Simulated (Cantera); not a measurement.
# Thermodynamics of fluorocarbon and chlorocarbon gases, feed C₂F₆ + H₂

Feed: 1 mol C₂F₆, 0.44 mol H₂, at 2175 K and 1800 Pa.

Method: chemical equilibrium by Gibbs-energy minimisation in Cantera with the NASA 1993 tables (ideal gas, pure condensed phases). Candidate condensed phases: C, C₆H₆, C₇H₈, C₈H₁₈; 95 gas species. The feed counts by its element totals alone. Gases not in the tables: C₂F₆ and larger saturated fluorocarbons. Kinetics and transport are ignored.

* **x(CF₄)**: 0.372
* **x(HF)**: 0.342
* **x(CF₂)**: 0.191
* **x(F)**: 0.0833
* **x(CF₃)**: 0.0112
* **x(CF)**: 0.000852
* **x(C₂F₄)**: 8.47e-6
* **x(H)**: 4.29e-6
* **x(C₂F₂)**: 4.29e-6
* **n(C(graphite))**: 0.518 mol
* **gas amount**: 2.576 mol
